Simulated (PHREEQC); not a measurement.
Predominance of As at 10 °C: total As 8e-07 mol/kgw, in an inert sodium salt; pH is set by adding NaOH or an inert acid, and the ionic strength runs from 0.0010 to 0.12 mol/kgw over the map. No CO2 enters from the air. The second axis is pe, inside the stability field of water, with full redox equilibrium. Solids allowed: Arsenolite, As_native. Others were left out.  Each point names the form that holds most of the As.

The numbers come from PHREEQC with the ion-association model, wateq4f.dat.

**Question.** Which form predominates at each of these points? (1) pH 1, pe 11 (Eh 0.62 V); (2) pH 13, pe 5 (Eh 0.28 V); (3) pH 10, pe 5 (Eh 0.28 V); (4) pH 2, pe 2 (Eh 0.11 V); (5) pH 1, pe 14 (Eh 0.79 V); (6) pH 4, pe 0.5 (Eh 0.03 V); (7) pH 13, pe -2.5 (Eh -0.14 V).

**Answer.** (1) H3AsO4 (aq); (2) AsO4-3; (3) HAsO4-2; (4) H3AsO3 (aq); (5) H3AsO4 (aq); (6) H3AsO3 (aq); (7) AsO4-3.

Phases and species missing from the database can't appear, and slow reactions may keep a real system off this map. At this temperature some constants are extrapolated from 25 °C, and those without enthalpy data are left unchanged.
